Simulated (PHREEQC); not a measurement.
PHREEQC input (ion-association model, phreeqc.dat):

```
SOLUTION 1
  temp 20
  units mol/kgw
  pH 7 charge
  S(6) 0.0181
  Na 0.0192
  C(4) 1 CO2(g) -3.4
END
```

Output (species under 1e-10 mol/kgw left out):

```
Initial solution 1.

-----------------------------Solution composition------------------------------

	Elements           Molality       Moles

	C(4)              1.544e-05   1.544e-05  Equilibrium with CO2(g)
	Na                1.920e-02   1.920e-02
	S(6)              1.810e-02   1.810e-02

----------------------------Description of solution----------------------------

                                       pH  =   2.016      Charge balance
                                       pe  =   4.000
    Specific Conductance (µS/cm,  20°C)  = 5324
                        Density (g/cm³)  =   1.00001
                               Volume (L)  =   1.00218
                        Activity of water  =   0.999
                 Ionic strength (mol/kgw)  =   4.163e-02
                       Mass of water (kg)  =   1.000e+00
                 Total alkalinity (eq/kg)  =  -1.700e-02
                       Total CO2 (mol/kg)  =   1.544e-05
                       Temperature (°C)  =  20.00
                  Electrical balance (eq)  =   2.074e-13
 Percent error, 100*(Cat-|An|)/(Cat+|An|)  =   0.00
                               Iterations  =  14
                                  Total H  = 1.110294e+02
                                  Total O  = 5.557865e+01

----------------------------Distribution of species----------------------------

                                               Log       Log       Log    mole V
   Species          Molality    Activity  Molality  Activity     Gamma  cm³/mol

   H+              1.118e-02   9.643e-03    -1.951    -2.016    -0.064      0.00
   H2O             5.551e+01   9.992e-01     1.744    -0.000     0.000     18.05
C(4)          1.544e-05
   CO2             1.544e-05   1.559e-05    -4.811    -4.807     0.004     34.19
   HCO3-           7.985e-10   6.706e-10    -9.098    -9.174    -0.076     24.53
Na            1.920e-02
   Na+             1.868e-02   1.562e-02    -1.729    -1.806    -0.078     -1.52
   NaSO4-          5.190e-04   4.359e-04    -3.285    -3.361    -0.076     15.37
S(6)          1.810e-02
   SO4-2           1.177e-02   5.749e-03    -1.929    -2.240    -0.311     14.42
   HSO4-           5.815e-03   4.844e-03    -2.235    -2.315    -0.079     40.06
   NaSO4-          5.190e-04   4.359e-04    -3.285    -3.361    -0.076     15.37

------------------------------Saturation indices-------------------------------

  Phase               SI** log IAP   log K(293 K,   1 atm)

  CO2(g)           -3.40     -4.81   -1.41  CO2	 Pressure   0.0 atm, phi 1.000
  H2(g)           -12.07    -15.16   -3.09  H2
  H2O(g)           -1.63     -0.00    1.63  H2O
  O2(g)           -60.85    -63.70   -2.85  O2

**For a gas, SI = log10(fugacity). Fugacity = pressure * phi / 1 atm.
  For ideal gases, phi = 1.
```

Precipitation was switched off in this run. Rows of some solids may be left out of the saturation table. The pe isn't typed and stays at its default of 4, so the indices of metals, sulfur and redox gases mean little.
